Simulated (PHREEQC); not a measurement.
Part of a PHREEQC output (ion-association model, phreeqc.dat) (species under 1e-09 mol/kgw left out):

```
Initial solution 1.

-----------------------------Solution composition------------------------------

	Elements           Molality       Moles

	B                 1.435e-02   1.435e-02
	Cl                1.200e-01   1.200e-01
	Cu(2)             7.100e-03   7.100e-03
	F                 5.680e-02   5.680e-02

----------------------------Description of solution----------------------------

                                       pH  =   1.019      Charge balance
                                       pe  =   4.000
    Specific Conductance (µS/cm,  25°C)  = 41407
                        Density (g/cm³)  =   1.00099
                               Volume (L)  =   1.00521
                        Activity of water  =   0.995
                 Ionic strength (mol/kgw)  =   1.376e-01
                       Mass of water (kg)  =   1.000e+00
                 Total alkalinity (eq/kg)  =  -1.626e-01
                       Temperature (°C)  =  25.00
                  Electrical balance (eq)  =   2.767e-13
 Percent error, 100*(Cat-|An|)/(Cat+|An|)  =   0.00
                               Iterations  =   9
                                  Total H  = 1.111474e+02
                                  Total O  = 5.551394e+01

----------------------------Distribution of species----------------------------

                                               Log       Log       Log    mole V
   Species          Molality    Activity  Molality  Activity     Gamma  cm³/mol

   H+              1.179e-01   9.575e-02    -0.929    -1.019    -0.090      0.00
   H2O             5.551e+01   9.954e-01     1.744    -0.002     0.000     18.07
B             1.435e-02
   BF4-            1.147e-02   8.760e-03    -1.941    -2.057    -0.117     (0)
   H3BO3           2.390e-03   2.467e-03    -2.622    -2.608     0.014     39.23
   BF3OH-          4.326e-04   3.305e-04    -3.364    -3.481    -0.117     (0)
   BF2(OH)2-       6.063e-05   4.632e-05    -4.217    -4.334    -0.117     (0)
   BF(OH)3-        8.696e-08   6.643e-08    -7.061    -7.178    -0.117     (0)
Cl            1.200e-01
   Cl-             1.192e-01   8.861e-02    -0.924    -1.053    -0.129     18.39
   CuCl+           7.396e-04   5.518e-04    -3.131    -3.258    -0.127      1.02
   CuCl2           2.544e-05   2.626e-05    -4.594    -4.581     0.014     31.02
   CuCl3-          1.107e-08   8.256e-09    -7.956    -8.083    -0.127     (0)
Cu(2)         7.100e-03
   Cu+2            6.331e-03   2.314e-03    -2.199    -2.636    -0.437    -25.87
   CuCl+           7.396e-04   5.518e-04    -3.131    -3.258    -0.127      1.02
   CuCl2           2.544e-05   2.626e-05    -4.594    -4.581     0.014     31.02
   CuF+            3.729e-06   2.848e-06    -5.428    -5.545    -0.117     (0)
   CuCl3-          1.107e-08   8.256e-09    -7.956    -8.083    -0.127     (0)
F             5.680e-02
   BF4-            1.147e-02   8.760e-03    -1.941    -2.057    -0.117     (0)
   HF              9.411e-03   9.714e-03    -2.026    -2.013     0.014     12.50
   BF3OH-          4.326e-04   3.305e-04    -3.364    -3.481    -0.117     (0)
   F-              9.181e-05   6.765e-05    -4.037    -4.170    -0.133     -1.00
   BF2(OH)2-       6.063e-05   4.632e-05    -4.217    -4.334    -0.117     (0)
   CuF+            3.729e-06   2.848e-06    -5.428    -5.545    -0.117     (0)
   HF2-            3.301e-06   2.521e-06    -5.481    -5.598    -0.117     22.38
   BF(OH)3-        8.696e-08   6.643e-08    -7.061    -7.178    -0.117     (0)

------------------------------Saturation indices-------------------------------

  Phase               SI** log IAP   log K(298 K,   1 atm)

  H2(g)           -10.09    -13.19   -3.10  H2
  H2O(g)           -1.50     -0.00    1.50  H2O
  O2(g)           -63.12    -66.01   -2.89  O2

**For a gas, SI = log10(fugacity). Fugacity = pressure * phi / 1 atm.
  For ideal gases, phi = 1.
```

Question: What share of the F does its main species hold, and what mean charge does dissolved F carry?

Answer: BF4- holds 81 % of the F; over all its species the charge per F is -0.21.

Precipitation was switched off in this run. Real BF4- forms and hydrolyses slowly; the run takes it at equilibrium. Rows of some solids may be left out of the saturation table. The pe isn't typed and stays at its default of 4, so the indices of metals, sulfur and redox gases mean little. The printed conductance leaves out ions that have no diffusion coefficient in the database.
